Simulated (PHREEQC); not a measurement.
Part of a PHREEQC output (ion-association model, wateq4f.dat) (species under 1e-09 mol/kgw left out):

```
Initial solution 1.

-----------------------------Solution composition------------------------------

	Elements           Molality       Moles

	Cs                2.000e-02   2.000e-02
	K                 3.400e-02   3.400e-02
	Si                1.700e-02   1.700e-02

----------------------------Description of solution----------------------------

                                       pH  =  11.968      Charge balance
                                       pe  =   4.000
                        Activity of water  =   0.998
                 Ionic strength (mol/kgw)  =   5.770e-02
                       Mass of water (kg)  =   1.000e+00
                 Total alkalinity (eq/kg)  =   5.400e-02
                       Temperature (°C)  =  40.00
                  Electrical balance (eq)  =  -1.203e-11
 Percent error, 100*(Cat-|An|)/(Cat+|An|)  =  -0.00
                               Iterations  =   8
                                  Total H  = 1.110931e+02
                                  Total O  = 5.560756e+01

----------------------------Distribution of species----------------------------

                                               Log       Log       Log    mole V
   Species          Molality    Activity  Molality  Activity     Gamma  cm³/mol

   OH-             3.335e-02   2.658e-02    -1.477    -1.575    -0.098     (0)
   H2O             5.551e+01   9.982e-01     1.744    -0.001     0.000     18.16
Cs            2.000e-02
   Cs+             2.000e-02   1.617e-02    -1.699    -1.791    -0.092     (0)
K             3.400e-02
   K+              3.400e-02   2.716e-02    -1.469    -1.566    -0.098     (0)
Si            1.700e-02
   H3SiO4-         1.325e-02   1.064e-02    -1.878    -1.973    -0.096     (0)
   H2SiO4-2        3.701e-03   1.644e-03    -2.432    -2.784    -0.352     (0)
   H4SiO4          4.763e-05   4.826e-05    -4.322    -4.316     0.006     (0)

------------------------------Saturation indices-------------------------------

  Phase               SI** log IAP   log K(313 K,   1 atm)

  Chalcedony       -0.93     -4.31   -3.39  SiO2
  Cristobalite     -0.92     -4.31   -3.39  SiO2
  H2(g)           -31.94    -35.15   -3.21  H2
  H2O(g)           -1.14     -0.00    1.14  H2O
  O2(g)           -14.49    -17.48   -2.98  O2
  Quartz           -0.54     -4.31   -3.77  SiO2
  Silicagel        -1.45     -4.31   -2.86  SiO2
  SiO2(a)          -1.72     -4.31   -2.59  SiO2

**For a gas, SI = log10(fugacity). Fugacity = pressure * phi / 1 atm.
  For ideal gases, phi = 1.
```

What share of the Si does its main species hold, and what mean charge does dissolved Si carry?

H3SiO4- holds 78 % of the Si; over all its species the charge per Si is -1.21.

Precipitation was switched off in this run. Complexes and solids missing from the database can't appear. Away from 25 °C the constants follow the database's enthalpies or fits; those with neither stay at their 25 °C values. Rows of some solids may be left out of the saturation table. The pe isn't typed and stays at its default of 4, so the indices of metals, sulfur and redox gases mean little. Solids whose constants lack an enthalpy keep their 25 °C log K in the table.
